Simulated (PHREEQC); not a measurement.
1.3 g of hydrous ferric oxide (600 m²/g; 0.2 weak and 0.005 strong sites per Fe, Dzombak-Morel constants, diffuse double layer) in 1 kg of water with 0.1 mol/kgw of an inert sodium salt and 4.1e-05 mol NaF and 0.003 mol CdCl2, at 25 °C; the pH is set by adding NaOH or the inert anion's acid. O2 is buffered at 0.21 atm. No CO2 enters from the air. No solid was allowed to form.

The series has 13 steps of pH, from 3 to 9.

Equilibrium calculation in PHREEQC: ion-association model, wateq4f.dat.

Problem. Near which pH is half of the F sorbed, and on which side is more sorbed?

Solution. Near pH 6.9, with more sorbed at lower pH.

Problem. Near which pH is half of the Cd sorbed, and on which side is more sorbed?

Solution. Near pH 7.9, with more sorbed at higher pH.

Along this series the solution becomes supersaturated in solids that the run did not let form, among them Cd(OH)2. The oxide is taken as insoluble; below pH 4 it would dissolve.
